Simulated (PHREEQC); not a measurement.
PHREEQC input (ion-association model, wateq4f.dat):

```
SOLUTION 1
  temp 25
  units mol/kgw
  pH 7 charge
  F 0.228808
  Si 0.037
  N(-3) 0.074
  B 7.7e-05
  Cl 0.013
END
```

Output (species under 1e-10 mol/kgw left out):

```
Initial solution 1.

-----------------------------Solution composition------------------------------

	Elements           Molality       Moles

	B                 7.700e-05   7.700e-05
	Cl                1.300e-02   1.300e-02
	F                 2.288e-01   2.288e-01
	N(-3)             7.400e-02   7.400e-02
	Si                3.700e-02   3.700e-02

----------------------------Description of solution----------------------------

                                       pH  =   1.962      Charge balance
                                       pe  =   4.000
                        Activity of water  =   0.998
                 Ionic strength (mol/kgw)  =   1.243e-01
                       Mass of water (kg)  =   1.000e+00
                 Total alkalinity (eq/kg)  =  -1.678e-01
                       Temperature (°C)  =  25.00
                  Electrical balance (eq)  =  -7.025e-10
 Percent error, 100*(Cat-|An|)/(Cat+|An|)  =  -0.00
                               Iterations  =  16
                                  Total H  = 1.113291e+02
                                  Total O  = 5.550675e+01

----------------------------Distribution of species----------------------------

                                               Log       Log       Log    mole V
   Species          Molality    Activity  Molality  Activity     Gamma  cm³/mol

   H+              1.338e-02   1.092e-02    -1.874    -1.962    -0.088      0.00
   H2O             5.551e+01   9.975e-01     1.744    -0.001     0.000     18.07
B             7.700e-05
   BF4-            6.590e-05   4.780e-05    -4.181    -4.321    -0.139     (0)
   H3BO3           6.734e-06   6.930e-06    -5.172    -5.159     0.012     (0)
   BF3OH-          3.625e-06   2.630e-06    -5.441    -5.580    -0.139     (0)
   BF2(OH)2-       7.409e-07   5.375e-07    -6.130    -6.270    -0.139     (0)
   BF(OH)3-        1.550e-09   1.124e-09    -8.810    -8.949    -0.139     (0)
Cl            1.300e-02
   Cl-             1.300e-02   9.725e-03    -1.886    -2.012    -0.126     (0)
F             2.288e-01
   SiF6-2          3.687e-02   1.292e-02    -1.433    -1.889    -0.455     (0)
   HF              6.487e-03   6.676e-03    -2.188    -2.176     0.012     (0)
   F-              5.470e-04   4.075e-04    -3.262    -3.390    -0.128     (0)
   H2F2            1.129e-04   1.161e-04    -3.947    -3.935     0.012     (0)
   BF4-            6.590e-05   4.780e-05    -4.181    -4.321    -0.139     (0)
   HF2-            1.401e-05   1.044e-05    -4.853    -4.981    -0.128     (0)
   BF3OH-          3.625e-06   2.630e-06    -5.441    -5.580    -0.139     (0)
   BF2(OH)2-       7.409e-07   5.375e-07    -6.130    -6.270    -0.139     (0)
   BF(OH)3-        1.550e-09   1.124e-09    -8.810    -8.949    -0.139     (0)
N(-3)         7.400e-02
   NH4+            7.400e-02   5.693e-02    -1.131    -1.245    -0.114     (0)
   NH3             2.970e-09   2.970e-09    -8.527    -8.527     0.000     (0)
Si            3.700e-02
   SiF6-2          3.687e-02   1.292e-02    -1.433    -1.889    -0.455     (0)
   H4SiO4          1.260e-04   1.297e-04    -3.900    -3.887     0.012     (0)

------------------------------Saturation indices-------------------------------

  Phase               SI** log IAP   log K(298 K,   1 atm)

  Chalcedony       -0.33     -3.88   -3.55  SiO2
  Cristobalite     -0.30     -3.88   -3.59  SiO2
  H2(g)           -11.92    -15.07   -3.15  H2
  H2O(g)           -1.51     -0.00    1.51  H2O
  NH3(g)          -10.30     -8.53    1.77  NH3
  O2(g)           -59.34    -62.24   -2.89  O2
  Quartz            0.10     -3.88   -3.98  SiO2
  Silicagel        -0.87     -3.88   -3.02  SiO2
  SiO2(a)          -1.17     -3.88   -2.71  SiO2

**For a gas, SI = log10(fugacity). Fugacity = pressure * phi / 1 atm.
  For ideal gases, phi = 1.
```

This is a speciation only: nothing precipitates in the calculation. Saturation is exceeded, for instance for Quartz (slow to form); the values hold only as long as no solid forms. Complexes and solids missing from the database can't appear. SiF6-2 is the database's only silicon fluoride. Real BF4- forms and hydrolyses slowly; the run takes it at equilibrium. Rows of some solids may be left out of the saturation table. The pe isn't typed and stays at its default of 4, so the indices of metals, sulfur and redox gases mean little.
